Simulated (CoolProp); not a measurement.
A simple Rankine cycle with CF3OCH3 (HFE-143m): condensing at 292.15 K, boiler at 2.31 MPa, turbine inlet 357.2 K, turbine efficiency 0.65, pump efficiency 0.7, no recuperator. Each further row changes one setting.

Values from CoolProp's reference Helmholtz-energy equation of state, Akasaka 2012.

| case | thermal efficiency (%) | net work (kJ/kg) | heat in (kJ/kg) | turbine exit temperature (K) | volume ratio over the turbine |
|---|---|---|---|---|---|
| as stated | 8.6 | (withheld) | 212 | (withheld) | 5.89 |
| turbine inlet 377.2 K | 8.9 | 21.7 | 243 | 328.8 | 5.37 |
| condensing temperature 284.15 K | 9.6 | 21.6 | 223 | (withheld) | 7.60 |
| boiler pressure 1.62 MPa | 7.3 | 16.9 | 231 | 321.6 | 3.62 |
| turbine efficiency 0.55 | 7.1 | 15.1 | 212 | 305.3 | 5.98 |

Some entries are withheld; supply them.


- as stated, net work (kJ/kg): 18.2
- as stated, turbine exit temperature (K): 302.3
- condensing temperature 284.15 K, turbine exit temperature (K): 296.2
